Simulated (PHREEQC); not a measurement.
**Cooling-tower water: an equilibrium model**

Model water analysis in mmol/kgw, 20 °C, pH 6.88, pe 10.9:

| constituent | mmol/kgw |
|---|---|
| Na | 7.66 |
| K | 6.71 |
| Ca | 6.87 |
| Mg | 4.12 |
| Cl | 7.56 |
| S(6) | 6.01 |
| Alkalinity (meq/kgw) | 15.6 |
| N(5) | 0.352 |
| Li | 0.0849 |

Cl is adjusted to close the charge balance.
Valence states are taken as typed.

Computed with PHREEQC (ion-association model, wateq4f.dat).

Give the saturation index SI = log(IAP/K) of Epsomite (MgSO4:7H2O), Magnesite (MgCO3), before anything precipitates. Which could form?

Epsomite -3.32; Magnesite -0.25. All of them are undersaturated. (pH 6.88.)

A positive SI says that a solid can form, not how fast.
